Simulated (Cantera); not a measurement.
What does this Cantera script print?

```python
import numpy as np
import cantera as ct

gas_names = """
    O2 N2
""".split()
cond_names = """
    B(b) BN(s) B2O3(L)
""".split()


# ... load() reads the species with a 1 bar reference pressure and builds the phases ...
species = {s.name: s for s in load("nasa_gas.yaml", gas_names) + load("nasa_condensed.yaml", cond_names)}
T = 1625
g = {n: (s.thermo.h(T) - T * s.thermo.s(T)) / (ct.gas_constant * T * np.log(10)) for n, s in species.items()}
valid = cond_names  # the entries whose range holds T


def stable(la, lb):
    # potentials (over RT ln 10) of the two non-metals from log10 p(O2) and log10 p(N2) in bar
    mu = {}
    mu["O"] = (g["O2"] + la) / 2
    mu["N"] = (g["N2"] + lb) / 2
    cost = {}
    for n in valid:
        c = species[n].composition
        cost[n] = (g[n] - sum(c.get(e, 0) * m for e, m in mu.items())) / c["B"]
    return min(cost, key=cost.get)


results = []
for lb in [0, -1.2, -2.5, -3.8, -5, -6.2, -7.5, -8.8, -10, -11.2, -12.5, -13.8, -15]:
    row = [stable(la, lb) for la in [-16, -15.2, -14.5, -13.7, -13, -12.2, -11.4, -10.7, -9.9, -9.1, -8.4, -7.6, -6.9, -6.1, -5.3, -4.6, -3.8, -3, -2.3, -1.5, -0.8, 0]]
    results.append(row)
    print(f"{lb:6.1f}  " + " ".join(f"{valid.index(n):x}" for n in row))
print("key: " + ", ".join(f"{i:x} {n}" for i, n in enumerate(valid)))
```

Output:

```
   0.0  1 1 1 2 2 2 2 2 2 2 2 2 2 2 2 2 2 2 2 2 2 2
  -1.2  1 1 2 2 2 2 2 2 2 2 2 2 2 2 2 2 2 2 2 2 2 2
  -2.5  2 2 2 2 2 2 2 2 2 2 2 2 2 2 2 2 2 2 2 2 2 2
  -3.8  2 2 2 2 2 2 2 2 2 2 2 2 2 2 2 2 2 2 2 2 2 2
  -5.0  2 2 2 2 2 2 2 2 2 2 2 2 2 2 2 2 2 2 2 2 2 2
  -6.2  2 2 2 2 2 2 2 2 2 2 2 2 2 2 2 2 2 2 2 2 2 2
  -7.5  2 2 2 2 2 2 2 2 2 2 2 2 2 2 2 2 2 2 2 2 2 2
  -8.8  2 2 2 2 2 2 2 2 2 2 2 2 2 2 2 2 2 2 2 2 2 2
 -10.0  2 2 2 2 2 2 2 2 2 2 2 2 2 2 2 2 2 2 2 2 2 2
 -11.2  2 2 2 2 2 2 2 2 2 2 2 2 2 2 2 2 2 2 2 2 2 2
 -12.5  2 2 2 2 2 2 2 2 2 2 2 2 2 2 2 2 2 2 2 2 2 2
 -13.8  2 2 2 2 2 2 2 2 2 2 2 2 2 2 2 2 2 2 2 2 2 2
 -15.0  2 2 2 2 2 2 2 2 2 2 2 2 2 2 2 2 2 2 2 2 2 2
key: 0 B(b), 1 BN(s), 2 B2O3(L)
```

Source: NASA polynomial tables (part measured, part estimated), evaluated in Cantera.
